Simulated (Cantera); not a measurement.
# Thermodynamics of titanium nitride, carbide and oxide coatings, feed Ti(NMe₂)₄ + H₂O + N₂

Input: 1 mol Ti(NMe₂)₄, 1 mol H₂O, 160 mol N₂, at 1.00 bar.

These are equilibrium values from Cantera (NASA tables, ideal gas, pure condensed phases), not measurements of a reactor. Candidate condensed phases: C, C₆H₆, C₇H₈, C₈H₁₈, H₂O, Ti, TiC, TiN, TiO, TiO₂, Ti₂O₃, Ti₃O₅, Ti₄O₇; 139 gas species. The feed counts by its element totals alone. TiN, TiC: taken at fixed stoichiometry. Condensed phases not in the tables: solid solutions among these carbides, nitrides and lower oxides. The numbers say what is thermodynamically allowed, not how fast it happens.

| T (K) | x N₂ | x H₂ | x CO | x HCN | n C(graphite) | n TiN(s) | n TiC(s) |
|---|---|---|---|---|---|---|---|
| 1648 | 0.920 | 0.0737 | 0.00570 | 0.000711 | 6.87 | 1.00 | 0 |
| 1723 | 0.920 | 0.0735 | 0.00570 | 0.00108 | 6.80 | 1.00 | 0 |
| 1798 | 0.919 | 0.0732 | 0.00570 | 0.00158 | 6.71 | 1.00 | 0 |
| 1873 | 0.919 | 0.0728 | 0.00570 | 0.00223 | 6.58 | 1.00 | 0 |
| 1948 | 0.919 | 0.0720 | 0.00568 | 0.00307 | 5.42 | 0 | 1.00 |
| 2023 | 0.918 | 0.0713 | 0.00568 | 0.00413 | 5.21 | 0 | 1.00 |
| 2098 | 0.917 | 0.0704 | 0.00568 | 0.00541 | 4.95 | 0 | 1.000 |
x: gas mole fraction; n: condensed amount in mol.

From 1648 K to 1873 K the condensed part is C(graphite) + TiN(s). From 1948 K to 2098 K the condensed part is C(graphite) + TiC(s).
